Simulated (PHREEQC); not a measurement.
TMAH is added in steps, without added water, to 1 kg of water holding 0.047 mol NH4HF2, 0.0038 mol H2SiF6, 0.16 mol H3PO4 and 0.00024 mol HCl, at 25 °C. O2 is buffered at 0.21 atm. CO2 from the air is kept out. Solids allowed: Chalcedony. Others were left out.

Base run: PHREEQC, ion-association model, wateq4f.dat. Each further column changes one thing. The table gives pH.

| TMAH added (mol) | base | Davies equation for every ion | database phreeqc.dat | all activity coefficients set to 1 | Debye-Hückel limiting law |
|---|---|---|---|---|---|
| 0 | 1.78 | 1.79 | 1.77 | 1.82 | 1.77 |
| 0.03188 | 2.01 | 2.01 | 1.99 | 2.08 | 1.98 |
| 0.09563 | 2.50 | 2.50 | 2.46 | 2.61 | 2.44 |
| 0.1275 | 2.79 | 2.80 | 2.74 | 2.92 | 2.73 |
| 0.1913 | 3.67 | 3.69 | 3.64 | 3.84 | 3.59 |
| 0.2231 | 5.51 | 5.55 | 5.51 | 5.77 | 5.17 |
| 0.2869 | 6.47 | 6.54 | 6.47 | 6.95 | 6.00 |
| 0.3187 | 6.81 | 6.89 | 6.81 | 7.30 | 6.27 |
| 0.3825 | 7.90 | 8.01 | 7.92 | 8.32 | 7.32 |
| 0.4144 | 9.37 | 9.39 | 9.45 | 9.43 | 9.08 |
| 0.4781 | 10.93 | 11.18 | 10.75 | 11.74 | 9.83 |
| 0.51 | 11.28 | 11.58 | 11.07 | 12.09 | 10.02 |

The ionic strength passes 0.7 mol/kgw, the rough limit of the ion-association models, in part of: base; Davies equation for every ion; database phreeqc.dat; all activity coefficients set to 1; Debye-Hückel limiting law. (CH3)4N+ isn't in the database: it is added as a free cation with an ion size of 4 Å. wateq4f.dat counts part of the HF as a dimer, H2F2, which phreeqc.dat doesn't know; its constant is uncertain. H3PO4, which wateq4f.dat lacks, is added to it with the constant of phreeqc.dat. SiF6-2 is the database's only silicon fluoride. phreeqc.dat and wateq4f.dat share most of their constants, so their agreement is no independent check. Solids allowed in the column 'database phreeqc.dat': SiO2(a).
